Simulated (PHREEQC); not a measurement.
Part of a PHREEQC output (ion-association model, phreeqc.dat) (species under 1e-09 mol/kgw left out):

```
Initial solution 1.

-----------------------------Solution composition------------------------------

	Elements           Molality       Moles

	B                 3.100e-04   3.100e-04
	Cl                1.160e-02   1.160e-02
	Zn                5.800e-03   5.800e-03

----------------------------Description of solution----------------------------

                                       pH  =   5.706      Charge balance
                                       pe  =   4.000
    Specific Conductance (µS/cm,  20°C)  = 1170
                        Density (g/cm³)  =   0.99893
                               Volume (L)  =   1.00188
                        Activity of water  =   1.000
                 Ionic strength (mol/kgw)  =   1.722e-02
                       Mass of water (kg)  =   1.000e+00
                 Total alkalinity (eq/kg)  =   1.691e-16
                       Temperature (°C)  =  20.00
                  Electrical balance (eq)  =   3.134e-15
 Percent error, 100*(Cat-|An|)/(Cat+|An|)  =   0.00
                               Iterations  =   6
                                  Total H  = 1.110134e+02
                                  Total O  = 5.550715e+01

----------------------------Distribution of species----------------------------

                                               Log       Log       Log    mole V
   Species          Molality    Activity  Molality  Activity     Gamma  cm³/mol

   H+              2.195e-06   1.966e-06    -5.659    -5.706    -0.048      0.00
   OH-             3.975e-09   3.481e-09    -8.401    -8.458    -0.058     -4.22
   H2O             5.551e+01   9.997e-01     1.744    -0.000     0.000     18.05
B             3.100e-04
   H3BO3           3.099e-04   3.111e-04    -3.509    -3.507     0.002     38.83
   H2BO3-          9.443e-08   8.300e-08    -7.025    -7.081    -0.056     (0)
Cl            1.160e-02
   Cl-             1.151e-02   1.009e-02    -1.939    -1.996    -0.057     18.00
   ZnCl+           8.542e-05   7.497e-05    -4.068    -4.125    -0.057    -19.17
   ZnCl2           7.733e-07   7.764e-07    -6.112    -6.110     0.002    112.53
   ZnOHCl          5.846e-07   5.869e-07    -6.233    -6.231     0.002     (0)
   ZnCl3-          9.716e-09   8.529e-09    -8.012    -8.069    -0.057     16.42
Zn            5.800e-03
   Zn+2            5.712e-03   3.453e-03    -2.243    -2.462    -0.219    -24.73
   ZnCl+           8.542e-05   7.497e-05    -4.068    -4.125    -0.057    -19.17
   ZnOH+           1.490e-06   1.309e-06    -5.827    -5.883    -0.056     (0)
   ZnCl2           7.733e-07   7.764e-07    -6.112    -6.110     0.002    112.53
   ZnOHCl          5.846e-07   5.869e-07    -6.233    -6.231     0.002     (0)
   Zn(OH)2         1.120e-08   1.124e-08    -7.951    -7.949     0.002     (0)
   ZnCl3-          9.716e-09   8.529e-09    -8.012    -8.069    -0.057     16.42

------------------------------Saturation indices-------------------------------

  Phase               SI** log IAP   log K(293 K,   1 atm)

  H2(g)           -19.45    -22.54   -3.09  H2
  H2O(g)           -1.63     -0.00    1.63  H2O
  O2(g)           -46.09    -48.94   -2.85  O2
  Zn(OH)2(e)       -2.55      8.95   11.50  Zn(OH)2

**For a gas, SI = log10(fugacity). Fugacity = pressure * phi / 1 atm.
  For ideal gases, phi = 1.
```

**Question.** What share of the Zn does its main species hold, and what mean charge does dissolved Zn carry?

**Answer.** Zn+2 holds 98 % of the Zn; over all its species the charge per Zn is 1.98.

Precipitation was switched off in this run. Rows of some solids may be left out of the saturation table. The pe isn't typed and stays at its default of 4, so the indices of metals, sulfur and redox gases mean little.
